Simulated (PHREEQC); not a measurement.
PHREEQC input (Pitzer model, pitzer.dat):

```
SOLUTION 1
  temp 50
  units mol/kgw
  pH 7 charge
  S(6) 1.9
  Mg 1.9
END
```

Output (species under 1e-08 mol/kgw left out):

```
Initial solution 1.

-----------------------------Solution composition------------------------------

	Elements           Molality       Moles

	Mg                1.900e+00   1.900e+00
	S(6)              1.900e+00   1.900e+00

----------------------------Description of solution----------------------------

                                       pH  =   5.949      Charge balance
                                       pe  =   4.000
    Specific Conductance (µS/cm,  50°C)  = 58139
                        Density (g/cm³)  =   1.19057
                               Volume (L)  =   1.03203
                        Activity of water  =   0.960
                 Ionic strength (mol/kgw)  =   7.600e+00
                       Mass of water (kg)  =   1.000e+00
                 Total alkalinity (eq/kg)  =   5.372e-16
                       Temperature (°C)  =  50.00
                  Electrical balance (eq)  =  -3.726e-09
 Percent error, 100*(Cat-|An|)/(Cat+|An|)  =  -0.00
                               Iterations  =  12
                         Gamma iterations  =   5
                      Osmotic coefficient  =   0.59844
                         Density of water  =   0.98803
                                  Total H  = 1.110124e+02
                                  Total O  = 6.310622e+01

----------------------------Distribution of species----------------------------

                                                    MacInnes  MacInnes
                                MacInnes       Log       Log       Log    mole V
   Species          Molality    Activity  Molality  Activity     Gamma  cm³/mol

   H+              1.479e-06   1.124e-06    -5.830    -5.949    -0.119      0.00
   OH-             4.400e-07   4.676e-08    -6.357    -7.330    -0.974      7.74
   H2O             5.551e+01   9.599e-01     1.744    -0.018     0.000     18.23
Mg            1.900e+00
   Mg+2            1.900e+00   2.471e-01     0.279    -0.607    -0.886    -17.80
   MgOH+           6.617e-06   2.454e-06    -5.179    -5.610    -0.431     (0)
S(6)          1.900e+00
   SO4-2           1.900e+00   2.240e-02     0.279    -1.650    -1.929     28.28
   HSO4-           5.577e-06   4.940e-06    -5.254    -5.306    -0.053     43.44

------------------------------Saturation indices-------------------------------

  Phase               SI** log IAP   log K(323 K,   1 atm)

  Brucite          -4.66    -15.27  -10.60  Mg(OH)2
  Epsomite         -0.69     -2.38   -1.69  MgSO4:7H2O
  H2O(g)           -0.93     -0.02    0.92  H2O
  Hexahydrite      -0.73     -2.36   -1.64  MgSO4:6H2O
  Kieserite        -1.51     -2.27   -0.77  MgSO4:H2O
  Leonhardite      -1.44     -2.33   -0.89  MgSO4:4H2O
  Pentahydrite     -1.06     -2.35   -1.28  MgSO4:5H2O

**For a gas, SI = log10(fugacity). Fugacity = pressure * phi / 1 atm.
  For ideal gases, phi = 1.
```

Precipitation was switched off in this run. At this temperature some constants are extrapolated from 25 °C, and those without enthalpy data are left unchanged. Rows of some solids may be left out of the saturation table. The pe isn't typed and stays at its default of 4, so the indices of metals, sulfur and redox gases mean little. Solids whose constants lack an enthalpy keep their 25 °C log K in the table.
